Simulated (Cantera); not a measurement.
Source: NASA polynomial tables (part measured, part estimated), evaluated in Cantera. Values are per mole of reaction as written; species without (g) are pure solids or liquids, kept so even where they would boil at 1 bar. TiN: taken at fixed stoichiometry.

6 Cl(g) + 2 TiN ⇌ 2 TiCl3 + N2(g), with ΔH° = -1496.0 kJ and ΔS° = -580.4 J/K at 300 K.

How far is the shortcut ΔG° ≈ ΔH°(300 K) − T·ΔS°(300 K) from the full temperature-dependent value at 473, 483, 493, 503, 513, 523, 533, 543 K?


| T (K) | shortcut (kJ) | full (kJ) | difference (kJ) | difference in log10 K |
|---|---|---|---|---|
| 473 | -1221.4 | -1221.9 | 0.5 | -0.05 |
| 483 | -1215.6 | -1216.1 | 0.5 | -0.05 |
| 493 | -1209.8 | -1210.4 | 0.5 | -0.06 |
| 503 | -1204.0 | -1204.6 | 0.6 | -0.06 |
| 513 | -1198.2 | -1198.8 | 0.6 | -0.06 |
| 523 | -1192.4 | -1193.1 | 0.6 | -0.06 |
| 533 | -1186.6 | -1187.3 | 0.7 | -0.07 |
| 543 | -1180.8 | -1181.5 | 0.7 | -0.07 |
The shortcut ignores the heat-capacity change of the reaction.
